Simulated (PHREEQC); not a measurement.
PHREEQC input (ion-association model, wateq4f.dat):

```
SOLUTION_MASTER_SPECIES
  An  An-  0  An  62.0  # stands for a non-complexing anion
SOLUTION_SPECIES
  An- = An-
    -log_k 0
    -gamma 3.0 0
PHASES
  Fix_H+
    H+ = H+
    -log_k 0
SOLUTION 1
  temp 25
  units mmol/kgw
  pH 7 charge
  Cl 2.126
  Pb 0.063
  S(6) 0.035
  Zn 0.035
  Cd 1
  Na 1
  An 1
END
SELECTED_OUTPUT 1
  -reset false
  -pH true
  -pe true
  -ionic_strength true
  -water true
  -totals Cd Cl Na Pb S Zn S(-2) S(6)
  -molalities Hfo_wOH Hfo_wOH2+ Hfo_wO- Hfo_sOH Hfo_sOH2+ Hfo_sO- Hfo_sOPb+ Hfo_wOPb+ Hfo_sOCd+ Hfo_wOCd+
    Hfo_sOZn+ Hfo_wOZn+ Hfo_wSO4- Hfo_wOHSO4-2
  -saturation_indices Zn(OH)2-e Zn4(OH)6SO4 Zn5(OH)8Cl2 Cd(OH)2 CdOHCl Litharge Anglesite Cotunnite Laurionite Larnakite
    Halite Mirabilite Goslarite
USER_PUNCH 1
  -headings sigma psi
  10 PUNCH EDL("sigma", "Hfo"), EDL("psi", "Hfo")
PRINT
  -reset false
USE solution 1
SURFACE 1
  Hfo_wOH 0.00292135 600 1.3
  Hfo_sOH 7.30337e-05
EQUILIBRIUM_PHASES 1
  Fix_H+ -3 HAn 10
    -force_equality true
  O2(g) -0.68 10
END
# ... the last block is repeated for the other 16 points of pH, with NaOH or the acid as the point needs
```

Selected output (columns that matter, 17 of 17 rows; pH added in front):

```
pH	mu	Cd	Cl	Na	Pb	S	Zn	si_Zn(OH)2-e	si_Zn4(OH)6SO4	si_Zn5(OH)8Cl2	si_Cd(OH)2	si_CdOHCl	si_Litharge	si_Anglesite
3	0.0063086	0.00099999	0.002126	0.001	5.7949e-05	3.4734e-10	3.4999e-05	-10.098	-38.484	-42.961	-10.852	-6.4579	-11.127	-6.3098
3.5	0.0052692	0.00099997	0.002126	0.001	4.0941e-05	4.9939e-10	3.4995e-05	-9.0874	-35.256	-38.903	-9.8422	-5.9454	-10.267	-6.2636
4	0.0047232	0.00099985	0.002126	0.001	1.8837e-05	1.1531e-09	3.4979e-05	-8.0815	-31.855	-34.871	-8.8365	-5.4381	-9.5984	-6.2179
4.5	0.0044011	0.00099938	0.002126	0.001	5.9702e-06	3.6881e-09	3.4908e-05	-7.0786	-28.333	-30.854	-7.8331	-4.9337	-9.0938	-6.2019
5	0.0041948	0.00099711	0.002126	0.001	1.4466e-06	1.5126e-08	3.4552e-05	-6.0806	-24.724	-26.863	-6.8318	-4.4317	-8.7073	-6.1992
5.5	0.0040408	0.00098971	0.002126	0.001	4.7103e-07	7.5815e-08	3.3201e-05	-5.0961	-21.084	-22.939	-5.8332	-3.9325	-8.194	-5.9836
6	0.0038736	0.00096595	0.002126	0.001	2.1976e-07	4.3293e-07	2.8053e-05	-4.1674	-17.609	-19.294	-4.8419	-3.4401	-7.5275	-5.557
6.5	0.0036899	0.00085547	0.002126	0.001213	8.5663e-08	2.1717e-06	1.4397e-05	-3.4558	-15.054	-16.728	-3.8929	-2.9877	-6.9483	-5.2688
7	0.0035096	0.00057976	0.002126	0.0018428	3.1611e-08	6.6238e-06	4.6589e-06	-2.9468	-13.516	-15.168	-3.0612	-2.6479	-6.4208	-5.2392
7.5	0.0033228	0.00027836	0.0021259	0.0025	1.3229e-08	1.4851e-05	1.4465e-06	-2.4653	-12.219	-13.742	-2.3801	-2.4579	-5.908	-5.3557
8	0.0032329	8.5977e-05	0.0021259	0.0029412	5.8694e-09	2.6649e-05	4.1079e-07	-2.0714	-11.377	-12.761	-1.894	-2.4661	-5.499	-5.6799
8.5	0.0032213	1.5163e-05	0.0021259	0.003131	2.3511e-09	3.3435e-05	1.2633e-07	-1.8657	-11.451	-12.728	-1.6586	-2.7286	-5.2883	-6.3664
9	0.0032388	1.968e-06	0.0021259	0.0031975	9.6017e-10	3.481e-05	7.7617e-08	-1.7901	-12.131	-13.35	-1.5777	-3.1474	-5.2119	-7.272
9.5	0.0032764	2.7307e-07	0.0021259	0.0032543	5.2391e-10	3.4978e-05	7.5653e-08	-1.7428	-12.94	-14.114	-1.5296	-3.5994	-5.1644	-8.2229
10	0.0033684	5.4391e-08	0.0021259	0.0033659	4.3481e-10	3.4996e-05	8.5525e-08	-1.6865	-13.716	-14.833	-1.4731	-4.0432	-5.108	-9.1678
10.5	0.0036288	2.08e-08	0.0021259	0.0036554	5.7438e-10	3.4998e-05	1.1149e-07	-1.598	-14.366	-15.392	-1.3843	-4.4554	-5.0191	-10.083
11	0.0044156	1.7055e-08	0.0021259	0.0044915	1.4496e-09	3.4998e-05	1.9673e-07	-1.4353	-14.727	-15.584	-1.2205	-4.7943	-4.8553	-10.931
```

Species that the database lacks are ignored. The oxide is taken as insoluble; below pH 4 it would dissolve.
